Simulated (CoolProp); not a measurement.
The fluid at 392.04 K and 1.59 MPa is throttled through a valve to 0.96 MPa with no heat exchange. The same conditions are run with several fluids, on thermodynamics alone (safety and materials aside).

Computed with CoolProp (reference Helmholtz-energy equation of state of each fluid (acetone: Lemmon 2006; R365MFC: Lemmon 2016; octamethylcyclotetrasiloxane (D4): Thol 2015; the fluoroketone C6F12O (FK-5-1-12): McLinden 2015; m-xylene: Zhou 2012)).

| fluid | temperature change (K) | final density (kg/m³) |
|---|---|---|
| acetone | +0.1 | 668 |
| R365MFC | -0.1 | 1020 |
| octamethylcyclotetrasiloxane (D4) | +0.2 | 843 |
| the fluoroketone C6F12O (FK-5-1-12) | -0.2 | 1260 |
| m-xylene | +0.2 | 776 |
